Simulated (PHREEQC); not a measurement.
PHREEQC input (ion-association model, phreeqc.dat):

```
SOLUTION 1
  temp 10
  units mol/kgw
  pH 7 charge
  Cl 0.19
  Na 0.19
END
```

Output (species under 1e-12 mol/kgw left out):

```
Initial solution 1.

-----------------------------Solution composition------------------------------

	Elements           Molality       Moles

	Cl                1.900e-01   1.900e-01
	Na                1.900e-01   1.900e-01

----------------------------Description of solution----------------------------

                                       pH  =   7.242      Charge balance
                                       pe  =   4.000
    Specific Conductance (µS/cm,  10°C)  = 13008
                        Density (g/cm³)  =   1.00777
                               Volume (L)  =   1.00331
                        Activity of water  =   0.994
                 Ionic strength (mol/kgw)  =   1.900e-01
                       Mass of water (kg)  =   1.000e+00
                 Total alkalinity (eq/kg)  =  -3.812e-18
                       Temperature (°C)  =  10.00
                  Electrical balance (eq)  =  -1.109e-12
 Percent error, 100*(Cat-|An|)/(Cat+|An|)  =  -0.00
                               Iterations  =   4
                                  Total H  = 1.110124e+02
                                  Total O  = 5.550622e+01

----------------------------Distribution of species----------------------------

                                               Log       Log       Log    mole V
   Species          Molality    Activity  Molality  Activity     Gamma  cm³/mol

   H+              7.128e-08   5.725e-08    -7.147    -7.242    -0.095      0.00
   OH-             7.128e-08   5.105e-08    -7.147    -7.292    -0.145     -4.48
   H2O             5.551e+01   9.935e-01     1.744    -0.003     0.000     18.02
Cl            1.900e-01
   Cl-             1.900e-01   1.377e-01    -0.721    -0.861    -0.140     17.71
Na            1.900e-01
   Na+             1.900e-01   1.435e-01    -0.721    -0.843    -0.122     -1.89

------------------------------Saturation indices-------------------------------

  Phase               SI** log IAP   log K(283 K,   1 atm)

  H2(g)           -22.51    -25.57   -3.05  H2
  H2O(g)           -1.91     -0.00    1.91  H2O
  Halite           -3.26     -1.70    1.56  NaCl
  O2(g)           -43.58    -46.35   -2.77  O2

**For a gas, SI = log10(fugacity). Fugacity = pressure * phi / 1 atm.
  For ideal gases, phi = 1.
```

This is a speciation only: nothing precipitates in the calculation. Complexes and solids missing from the database can't appear. Constants without temperature data keep their 25 °C values here. Rows of some solids may be left out of the saturation table. The pe isn't typed and stays at its default of 4, so the indices of metals, sulfur and redox gases mean little. Solids whose constants lack an enthalpy keep their 25 °C log K in the table.
